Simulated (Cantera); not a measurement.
Input (Python, Cantera) and output of one run.

```python
import numpy as np
import cantera as ct

gas_names = """
    F FO FO2 F2 F2O FS2F,fluorodisu H HF HOF HO2 HSO3F H2 H2F2 H2O H2O2 H2S H2SO4 H3F3 H4F4 H5F5 H6F6
    H7F7 O OH O2 O3 S SF SF2 SF3 SF4 SF5 SF6 SH SO SOF2 SO2 SO2F2 SO3 S2 S2F2,thiothiony S2O S8
""".split()
cond_names = """
    H2O(s) H2O(L) H2SO4(L) S(cr1) S(cr2) S(L)
""".split()


def load(file, names, dense=False):
    # The tables refer to 1 bar. Condensed volumes are neglected.
    table = {s.name: s for s in ct.Species.list_from_file(file)}
    out = []
    for n in names:
        d = dict(table[n].input_data)
        d["thermo"] = dict(d["thermo"], **{"reference-pressure": 1e5})
        if dense:
            d["equation-of-state"] = {"model": "constant-volume", "density": "1e6 g/cm^3"}
        out.append(ct.Species.from_dict(d))
    return out


gas = ct.Solution(thermo="ideal-gas", species=load("nasa_gas.yaml", gas_names))
cond = {s.name: ct.Solution(thermo="fixed-stoichiometry", species=[s], name=s.name)
        for s in load("nasa_condensed.yaml", cond_names, dense=True)}
atoms = {
    'SF6': {'S': 1, 'F': 6},
    'O2': {'O': 2},
    'H2': {'H': 2},
    'H2O': {'H': 2, 'O': 1},
}
top_T = {}  # K; cautious upper limits of use, not melting points


def equilibrate(T, P, feed):
    n = {}
    for name, mol in feed.items():
        for a, k in atoms[name].items():
            n[a] = n.get(a, 0.0) + k * mol
    gas.TPX = T, P, n
    mass = sum(n.values()) * gas.mean_molecular_weight
    gas.equilibrate("TP")
    valid = [c for c in cond.values() if c.min_temp <= T <= top_T.get(c.name, c.max_temp)]
    mix = ct.Mixture([(gas, mass / gas.mean_molecular_weight)] + [(c, 0.0) for c in valid])
    mix.T, mix.P = T, P
    mix.equilibrate("TP", solver="vcs", rtol=1e-11, max_steps=5000)
    return mix


results = []
feed = {'SF6': 1, 'O2': 0.38, 'H2': 13, 'H2O': 0.45}  # mol
P = 840000  # Pa
for T in [1400, 1500, 1600, 1700, 1800, 1900, 2000, 2100, 2200, 2300, 2400]:
    mix = equilibrate(T, P, feed)
    results.append((T, P, feed, dict(zip(mix.species_names, mix.species_moles))))

top = {s: max(r[3][s] / sum(r[3][g] for g in gas_names) for r in results) for s in gas_names}
cols = sorted((s for s in top if top[s] > 1e-05), key=lambda s: -top[s])[:7]
seen = [c for c in cond_names if any(r[3].get(c, 0) > 1e-12 for r in results)]
print("log10 of partial pressures in bar; condensed amounts in mol")
print(f"{'T/K':>10s}" + "".join(f"{s[:9]:>10s}" for s in cols + seen))
for T, P, feed, n in results:
    ng = sum(n[g] for g in gas_names)
    print(f"{T:10.4g}" + "".join(f"{np.log10(max(n[s] / ng * P / 1e5, 1e-99)):10.3f}" for s in cols)
          + "".join(f"{n.get(c, 0):10.4g}" for c in seen))
```

Output:

```
log10 of partial pressures in bar; condensed amounts in mol
       T/K        H2        HF       H2O       H2S        SH        S2         H
      1400     0.624     0.486    -0.209    -0.293    -3.366    -3.406    -5.001
      1500     0.624     0.486    -0.209    -0.295    -2.958    -2.959    -4.442
      1600     0.625     0.486    -0.209    -0.299    -2.603    -2.573    -3.952
      1700     0.625     0.486    -0.210    -0.307    -2.295    -2.241    -3.519
      1800     0.626     0.485    -0.210    -0.320    -2.028    -1.961    -3.133
      1900     0.627     0.485    -0.211    -0.342    -1.798    -1.729    -2.787
      2000     0.629     0.484    -0.212    -0.372    -1.603    -1.544    -2.474
      2100     0.631     0.483    -0.213    -0.411    -1.439    -1.400    -2.191
      2200     0.633     0.482    -0.216    -0.457    -1.301    -1.293    -1.933
      2300     0.634     0.480    -0.218    -0.510    -1.185    -1.215    -1.697
      2400     0.635     0.479    -0.221    -0.569    -1.089    -1.163    -1.481
```

Method: chemical equilibrium by Gibbs-energy minimisation in Cantera with the NASA 1993 tables (ideal gas, pure condensed phases).
